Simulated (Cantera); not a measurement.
An adiabatic, constant-volume homogeneous reactor starts with 6.08 % C2H4, 19.7 % O2, 74.2 % N2, at 1650 K and 500000 Pa.

Computed with Cantera and GRI-Mech 3.0 (53 species, 325 reactions). GRI-Mech 3.0 was tuned for natural gas; its chemistry of ethylene as a main component is partial and can be far from experiment. Above 3000 K some thermodynamic fits are extrapolated.

**Question.** Predict: time of steepest temperature rise; temperature at 3.00 s; equilibrium temperature; x(O2) at 3.00 s; x(HCO) at 3.00 s; x(NO) at 3.00 s.

**Answer.** 
```
Property                                                             Value
---------------------------------  ---------------------------------------
time of steepest temperature rise                                  4.42 µs
temperature at 3.00 s                                               3157 K
equilibrium temperature                                             3157 K
x(O2) at 3.00 s                      0.0299 (gas-phase equilibrium 0.0299)
x(HCO) at 3.00 s                   3.35e-7 (gas-phase equilibrium 3.35e-7)
x(NO) at 3.00 s                      0.0203 (gas-phase equilibrium 0.0203)
```
